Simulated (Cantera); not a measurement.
What does this Cantera script print?

```python
import numpy as np
import cantera as ct

gas_names = [...]  # 151 gases of nasa_gas.yaml made of C, H, N, O, Si
cond_names = """
    C(gr) C6H6(L) C7H8(L) C8H18(L),n-octa H2O(s) H2O(L) Si(cr) Si(L) SiC(b) SiO2(Lqz) SiO2(hqz) SiO2(L)
    Si2N2O(s) Si3N4(a)
""".split()


# ... load() reads the species with a 1 bar reference pressure and builds the phases ...
atoms = {
    'SiC': {'Si': 1, 'C': 1},
    'N2O': {'N': 2, 'O': 1},
    'H2': {'H': 2},
}
top_T = {'C(gr)': 4500, 'SiC(b)': 3050, 'Si2N2O(s)': 2100, 'Si3N4(a)': 2400}  # K; cautious upper limits of use, not melting points


# ... equilibrate(T, P, feed) seeds the gas with the atoms and calls Mixture.equilibrate('TP', solver="vcs", rtol=1e-11, max_steps=5000) ...
results = []
P = 650  # Pa
for T in [900, 1000, 1100, 1200, 1300, 1400, 1500, 1600, 1700, 1800, 1900, 2000, 2100, 2200]:
    for m in [0.53, 0.67, 0.85, 1.1, 1.4, 1.8, 2.2, 2.8, 3.6]:
        feed = {'SiC': 1, 'N2O': m, 'H2': 4.5}  # mol
        mix = equilibrate(T, P, feed)
        results.append((T, P, feed, dict(zip(mix.species_names, mix.species_moles))))

for T, P, feed, n in results:
    print(f"{T:7g} {feed['N2O']:10.4g}  " + (" + ".join(c for c in cond_names if n.get(c, 0) > 1e-12) or "gas only"))
```

It prints:

```
    900       0.53  C(gr) + SiO2(hqz) + Si2N2O(s)
    900       0.67  C(gr) + SiO2(hqz) + Si2N2O(s)
    900       0.85  C(gr) + SiO2(hqz) + Si2N2O(s)
    900        1.1  C(gr) + SiO2(hqz) + Si2N2O(s)
    900        1.4  C(gr) + SiO2(hqz) + Si2N2O(s)
    900        1.8  C(gr) + SiO2(hqz) + Si2N2O(s)
    900        2.2  C(gr) + SiO2(hqz)
    900        2.8  C(gr) + SiO2(hqz)
    900        3.6  SiO2(hqz)
   1000       0.53  C(gr) + SiO2(hqz) + Si2N2O(s)
   1000       0.67  C(gr) + SiO2(hqz) + Si2N2O(s)
   1000       0.85  C(gr) + SiO2(hqz) + Si2N2O(s)
   1000        1.1  C(gr) + SiO2(hqz) + Si2N2O(s)
   1000        1.4  C(gr) + SiO2(hqz) + Si2N2O(s)
   1000        1.8  C(gr) + SiO2(hqz) + Si2N2O(s)
   1000        2.2  C(gr) + SiO2(hqz)
   1000        2.8  C(gr) + SiO2(hqz)
   1000        3.6  SiO2(hqz)
   1100       0.53  C(gr) + Si2N2O(s)
   1100       0.67  C(gr) + SiO2(hqz) + Si2N2O(s)
   1100       0.85  C(gr) + SiO2(hqz) + Si2N2O(s)
   1100        1.1  C(gr) + SiO2(hqz) + Si2N2O(s)
   1100        1.4  C(gr) + SiO2(hqz) + Si2N2O(s)
   1100        1.8  C(gr) + SiO2(hqz) + Si2N2O(s)
   1100        2.2  C(gr) + SiO2(hqz) + Si2N2O(s)
   1100        2.8  C(gr) + SiO2(hqz)
   1100        3.6  SiO2(hqz)
   1200       0.53  C(gr) + Si2N2O(s)
   1200       0.67  C(gr) + Si2N2O(s)
   1200       0.85  C(gr) + Si2N2O(s)
   1200        1.1  C(gr) + Si2N2O(s)
   1200        1.4  C(gr) + Si2N2O(s)
   1200        1.8  SiO2(hqz) + Si2N2O(s)
   1200        2.2  SiO2(hqz) + Si2N2O(s)
   1200        2.8  SiO2(hqz) + Si2N2O(s)
   1200        3.6  SiO2(hqz)
   1300       0.53  C(gr) + Si2N2O(s)
   1300       0.67  C(gr) + Si2N2O(s)
   1300       0.85  C(gr) + Si2N2O(s)
   1300        1.1  C(gr) + Si2N2O(s)
   1300        1.4  C(gr) + Si2N2O(s)
   1300        1.8  SiO2(hqz) + Si2N2O(s)
   1300        2.2  SiO2(hqz) + Si2N2O(s)
   1300        2.8  SiO2(hqz) + Si2N2O(s)
   1300        3.6  SiO2(hqz)
   1400       0.53  C(gr) + SiC(b) + Si2N2O(s)
   1400       0.67  C(gr) + SiC(b) + Si2N2O(s)
   1400       0.85  C(gr) + Si2N2O(s)
   1400        1.1  C(gr) + Si2N2O(s)
   1400        1.4  C(gr) + Si2N2O(s)
   1400        1.8  SiO2(hqz) + Si2N2O(s)
   1400        2.2  SiO2(hqz) + Si2N2O(s)
   1400        2.8  SiO2(hqz) + Si2N2O(s)
   1400        3.6  SiO2(hqz)
   1500       0.53  SiC(b) + Si2N2O(s)
   1500       0.67  SiC(b) + Si2N2O(s)
   1500       0.85  SiC(b) + Si2N2O(s)
   1500        1.1  SiC(b) + Si2N2O(s)
   1500        1.4  SiC(b) + Si2N2O(s)
   1500        1.8  SiO2(hqz) + Si2N2O(s)
   1500        2.2  SiO2(hqz) + Si2N2O(s)
   1500        2.8  SiO2(hqz) + Si2N2O(s)
   1500        3.6  SiO2(hqz)
   1600       0.53  SiC(b) + Si2N2O(s)
   1600       0.67  SiC(b) + Si2N2O(s)
   1600       0.85  SiC(b) + Si2N2O(s)
   1600        1.1  SiC(b) + Si2N2O(s)
   1600        1.4  SiC(b) + Si2N2O(s)
   1600        1.8  SiO2(hqz) + Si2N2O(s)
   1600        2.2  SiO2(hqz) + Si2N2O(s)
   1600        2.8  SiO2(hqz)
   1600        3.6  SiO2(hqz)
   1700       0.53  SiC(b)
   1700       0.67  SiC(b)
   1700       0.85  SiC(b)
   1700        1.1  SiC(b) + Si2N2O(s)
   1700        1.4  SiC(b) + Si2N2O(s)
   1700        1.8  Si2N2O(s)
   1700        2.2  SiO2(L)
   1700        2.8  SiO2(L)
   1700        3.6  SiO2(L)
   1800       0.53  SiC(b)
   1800       0.67  SiC(b)
   1800       0.85  SiC(b)
   1800        1.1  SiC(b)
   1800        1.4  SiC(b)
   1800        1.8  SiC(b)
   1800        2.2  SiO2(L)
   1800        2.8  SiO2(L)
   1800        3.6  SiO2(L)
   1900       0.53  SiC(b)
   1900       0.67  SiC(b)
   1900       0.85  SiC(b)
   1900        1.1  SiC(b)
   1900        1.4  SiC(b)
   1900        1.8  SiC(b)
   1900        2.2  SiO2(L)
   1900        2.8  SiO2(L)
   1900        3.6  SiO2(L)
   2000       0.53  SiC(b)
   2000       0.67  SiC(b)
   2000       0.85  SiC(b)
   2000        1.1  SiC(b)
   2000        1.4  SiC(b)
   2000        1.8  SiC(b)
   2000        2.2  gas only
   2000        2.8  SiO2(L)
   2000        3.6  SiO2(L)
   2100       0.53  SiC(b)
   2100       0.67  SiC(b)
   2100       0.85  SiC(b)
   2100        1.1  SiC(b)
   2100        1.4  SiC(b)
   2100        1.8  SiC(b)
   2100        2.2  gas only
   2100        2.8  gas only
   2100        3.6  SiO2(L)
   2200       0.53  SiC(b)
   2200       0.67  SiC(b)
   2200       0.85  SiC(b)
   2200        1.1  SiC(b)
   2200        1.4  SiC(b)
   2200        1.8  gas only
   2200        2.2  gas only
   2200        2.8  gas only
   2200        3.6  gas only
```

Method: chemical equilibrium by Gibbs-energy minimisation in Cantera with the NASA 1993 tables (ideal gas, pure condensed phases). Mutual solubility and eutectic melting of coexisting phases are not modelled. The tables hold silica as quartz up to 1696 K and as liquid above; real silica turns to tridymite and cristobalite and melts near 1996 K.
